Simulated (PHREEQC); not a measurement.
PHREEQC input (ion-association model, phreeqc.dat):

```
SOLUTION 1
  temp 25
  units mmol/kgw
  pH 7 charge
  S(6) 4
END
USE solution 1
INCREMENTAL_REACTIONS true
KINETICS 1
  Pyrite
    -m0 0.67
    -parms 0.9 0.67 0.5 -0.11
  -steps 50000 29200 46800 73000 116000 185000 292000 468000 730000 1.16e+06 1.85e+06 2.92e+06 4.68e+06 7.3e+06 1.16e+07 1.85e+07
  -cvode true
EQUILIBRIUM_PHASES 1
  Hematite 0 0
  O2(g) -0.68 10
SELECTED_OUTPUT 1
  -reset false
  -pH true
  -pe true
  -ionic_strength true
  -water true
  -kinetic_reactants Pyrite
  -totals Fe S Fe(2) Fe(3) S(-2) S(6)
  -molalities H+ Fe+2 SO4-2 OH- O2 HSO4- S-2 HS- H2S FeOH+
    Fe(OH)3- FeSO4 FeHSO4+ Fe(HS)2 Fe(HS)3- Fe+3 FeOH+2 Fe(OH)2+ Fe(OH)3 Fe(OH)4-
    Fe(OH)2 Fe2(OH)2+4 Fe3(OH)4+5 FeSO4+ FeHSO4+2 Fe(SO4)2-
  -equilibrium_phases Hematite
  -saturation_indices Pyrite
PRINT
  -reset false
END
```

Selected output (columns that matter, 13 of 16 rows; time (s) added in front):

```
time (s)	pH	mu	Fe	S	m_H+	m_SO4-2	m_OH-	m_HSO4-	m_Fe+3	m_FeSO4+	Hematite	si_Pyrite	k_Pyrite	dk_Pyrite
50000	2.1994	0.0097244	7.0366e-08	0.0040972	0.0069106	0.0028136	1.7773e-12	0.0012835	5.6018e-09	5.7132e-08	2.4253e-05	-226.85	0.66995	-4.8577e-05
79200	2.1942	0.0098401	7.3524e-08	0.0041538	0.0069968	0.0028432	1.7571e-12	0.0013106	5.8284e-09	5.9753e-08	3.8411e-05	-226.83	0.66992	-2.8318e-05
126000	2.186	0.010025	7.8774e-08	0.0042444	0.0071343	0.0028901	1.7259e-12	0.0013543	6.203e-09	6.4111e-08	6.1061e-05	-226.78	0.66988	-4.5305e-05
315000	2.1549	0.010758	1.0244e-07	0.0046084	0.007683	0.0030748	1.612e-12	0.0015335	7.8641e-09	8.3765e-08	0.00015204	-226.61	0.6697	-0.00011151
500000	2.1271	0.011459	1.2963e-07	0.0049619	0.0082104	0.0032488	1.5166e-12	0.001713	9.7292e-09	1.0636e-07	0.00024039	-226.47	0.66952	-0.00017672
792000	2.0874	0.012537	1.8134e-07	0.0055147	0.0090254	0.0035111	1.3905e-12	0.0020034	1.3182e-08	1.4931e-07	0.00037855	-226.25	0.66924	-0.00027637
1.99e+06	1.9615	0.016659	5.2641e-07	0.0077298	0.012193	0.0044645	1.0567e-12	0.0032648	3.4711e-08	4.3433e-07	0.00093207	-225.59	0.66814	-0.00067018
3.15e+06	1.8732	0.020317	1.1102e-06	0.0098132	0.015063	0.0052522	8.7248e-13	0.00456	6.8689e-08	9.1073e-07	0.0014525	-225.13	0.66709	-0.0010414
5e+06	1.7684	0.025697	2.6862e-06	0.013046	0.019367	0.0063265	6.9575e-13	0.0067168	1.5501e-07	2.1733e-06	0.0022596	-224.6	0.66548	-0.0016158
7.92e+06	1.6506	0.033438	7.2261e-06	0.017986	0.0257	0.0077284	5.4025e-13	0.010251	3.886e-07	5.705e-06	0.0034919	-224.01	0.66301	-0.0024691
1.26e+07	1.521	0.044656	2.1384e-05	0.025618	0.0351	0.0095265	4.0977e-13	0.016069	1.073e-06	1.6244e-05	0.0053912	-223.38	0.6592	-0.0038129
3.15e+07	1.245	0.083005	0.00021599	0.054379	0.068291	0.01438	2.2893e-13	0.039775	9.4746e-06	0.00014374	0.012475	-222.08	0.64484	-0.0086557
5e+07	1.1014	0.11545	0.00072945	0.080639	0.096618	0.017609	1.698e-13	0.062271	2.9639e-05	0.00043776	0.018768	-221.42	0.63174	-0.0131
```
